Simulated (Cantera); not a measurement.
Source: NASA polynomial tables (part measured, part estimated), evaluated in Cantera. Values are per mole of reaction as written; species without (g) are pure solids or liquids, kept so even where they would boil at 1 bar.

TiO(g) + NO(g) → Ti + NO2(g)

| T (K) | ΔH° (kJ) | ΔS° (J/K) | ΔG° (kJ) | log10 K | condensed phases |
|---|---|---|---|---|---|
| 1925 | [?] | [?] | [?] | [?] | Ti(β) |
| 2075 | -68.0 | -141.9 | 226.5 | -5.70 | Ti(l) |
| 2225 | -63.6 | -139.9 | 247.6 | -5.81 | Ti(l) |
| 2375 | [?] | [?] | [?] | [?] | Ti(l) |
| 2525 | [?] | [?] | [?] | [?] | Ti(l) |
| 2675 | -50.1 | -134.4 | 309.3 | -6.04 | Ti(l) |
| 2825 | -45.6 | -132.7 | 329.3 | -6.09 | Ti(l) |

Task: Complete the blanks.

Result: 
- 1925, ΔH° (kJ): -87.0
- 1925, ΔS° (J/K): -151.6
- 1925, ΔG° (kJ): 204.9
- 1925, log10 K: -5.56
- 2375, ΔH° (kJ): -59.1
- 2375, ΔS° (J/K): -137.9
- 2375, ΔG° (kJ): 268.5
- 2375, log10 K: -5.90
- 2525, ΔH° (kJ): -54.6
- 2525, ΔS° (J/K): -136.1
- 2525, ΔG° (kJ): 289.0
- 2525, log10 K: -5.98
